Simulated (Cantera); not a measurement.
What does this Cantera script print?

```python
import numpy as np
import cantera as ct

gas_names = """
    N2 CS2
""".split()
cond_names = """
    S(cr1) S(cr2) S(L) SiC(b) Si3N4(a)
""".split()


# ... load() reads the species with a 1 bar reference pressure and builds the phases ...
species = {s.name: s for s in load("nasa_gas.yaml", gas_names) + load("nasa_condensed.yaml", cond_names)}
# Each term lists the table entries of one substance; the one whose range holds T is used.
reactions = {
    '2 N2(g) + 6 S + 3 SiC = 3 CS2(g) + Si3N4':
        [(-2, ['N2']), (-6, ['S(cr1)', 'S(cr2)', 'S(L)']), (-3, ['SiC(b)']), (3, ['CS2']), (1, ['Si3N4(a)'])],
}


def pick(names, T):
    return next(species[n] for n in names if species[n].thermo.min_temp <= T <= species[n].thermo.max_temp)


results = []
for label, terms in reactions.items():
    print(label)
    print("     T/K   dH/kJ  dS/(J/K)   dG/kJ   log10 K")
    for T in [448, 498, 548, 598, 648, 698, 748, 798, 848, 898, 948]:
        used = [(nu, pick(names, T)) for nu, names in terms]
        dH = sum(nu * s.thermo.h(T) for nu, s in used) / 1e6
        dS = sum(nu * s.thermo.s(T) for nu, s in used) / 1e3
        dG = dH - T * dS / 1e3
        logK = -dG * 1e6 / (ct.gas_constant * T * np.log(10))
        results.append((label, T, dH, dS, dG, logK, [s.name for _, s in used]))
        print(f"{T:8g} {dH:8.1f} {dS:8.1f} {dG:8.1f} {logK:8.2f}")
```

Output:

```
2 N2(g) + 6 S + 3 SiC = 3 CS2(g) + Si3N4
     T/K   dH/kJ  dS/(J/K)   dG/kJ   log10 K
     448   -198.2    139.5   -260.7    30.40
     498   -205.3    124.4   -267.3    28.04
     548   -212.1    111.4   -273.2    26.04
     598   -218.0    101.1   -278.5    24.32
     648   -222.8     93.4   -283.3    22.84
     698   -226.7     87.6   -287.8    21.54
     748   -230.1     82.9   -292.1    20.40
     798   -233.4     78.6   -296.1    19.38
     848   -237.0     74.2   -300.0    18.48
     898   -241.0     69.7   -303.6    17.66
     948   -245.2     65.1   -306.9    16.91
```

Source: NASA polynomial tables (part measured, part estimated), evaluated in Cantera. Condensed species are held in their standard states even where they would react or evaporate.
